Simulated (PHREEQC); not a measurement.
PHREEQC input (ion-association model, phreeqc.dat):

```
SOLUTION 1
  temp 65
  units mmol/kgw
  pH 7 charge
  Cl 90
  Cu(2) 45
END
```

Output (species under 1e-08 mol/kgw left out):

```
Initial solution 1.

-----------------------------Solution composition------------------------------

	Elements           Molality       Moles

	Cl                9.000e-02   9.000e-02
	Cu(2)             4.500e-02   4.500e-02

----------------------------Description of solution----------------------------

                                       pH  =   4.010      Charge balance
                                       pe  =   4.000
    Specific Conductance (µS/cm,  65°C)  = 14552
                        Density (g/cm³)  =   0.98599
                               Volume (L)  =   1.02035
                        Activity of water  =   0.998
                 Ionic strength (mol/kgw)  =   1.074e-01
                       Mass of water (kg)  =   1.000e+00
                 Total alkalinity (eq/kg)  =   5.567e-15
                       Temperature (°C)  =  65.00
                  Electrical balance (eq)  =   2.965e-12
 Percent error, 100*(Cat-|An|)/(Cat+|An|)  =   0.00
                               Iterations  =   7
                                  Total H  = 1.110127e+02
                                  Total O  = 5.550634e+01

----------------------------Distribution of species----------------------------

                                               Log       Log       Log    mole V
   Species          Molality    Activity  Molality  Activity     Gamma  cm³/mol

   H+              1.204e-04   9.766e-05    -3.919    -4.010    -0.091      0.00
   H2O             5.551e+01   9.979e-01     1.744    -0.001     0.000     18.37
Cl            9.000e-02
   Cl-             7.600e-02   5.667e-02    -1.119    -1.247    -0.127     18.32
   CuCl+           1.314e-02   9.842e-03    -1.881    -2.007    -0.126     -5.44
   CuCl2           4.279e-04   4.386e-04    -3.369    -3.358     0.011     60.47
   CuCl3-          2.200e-07   1.648e-07    -6.658    -6.783    -0.126     (0)
Cu(2)         4.500e-02
   Cu+2            3.131e-02   1.147e-02    -1.504    -1.940    -0.436    -26.67
   CuCl+           1.314e-02   9.842e-03    -1.881    -2.007    -0.126     -5.44
   CuCl2           4.279e-04   4.386e-04    -3.369    -3.358     0.011     60.47
   Cu2(OH)2+2      5.939e-05   1.995e-05    -4.226    -4.700    -0.474     (0)
   CuOH+           1.566e-06   1.173e-06    -5.805    -5.931    -0.126     (0)
   CuCl3-          2.200e-07   1.648e-07    -6.658    -6.783    -0.126     (0)
   Cu(OH)2         2.442e-08   2.503e-08    -7.612    -7.602     0.011     (0)

------------------------------Saturation indices-------------------------------

  Phase               SI** log IAP   log K(338 K,   1 atm)

  H2(g)           -16.18    -19.32   -3.14  H2
  H2O(g)           -0.61     -0.00    0.61  H2O
  O2(g)           -39.28    -42.35   -3.08  O2

**For a gas, SI = log10(fugacity). Fugacity = pressure * phi / 1 atm.
  For ideal gases, phi = 1.
```

This is a speciation only: nothing precipitates in the calculation. Species that the database lacks are ignored. Constants without temperature data keep their 25 °C values here. Rows of some solids may be left out of the saturation table. The pe isn't typed and stays at its default of 4, so the indices of metals, sulfur and redox gases mean little. The printed conductance leaves out ions that have no diffusion coefficient in the database. Solids whose constants lack an enthalpy keep their 25 °C log K in the table.
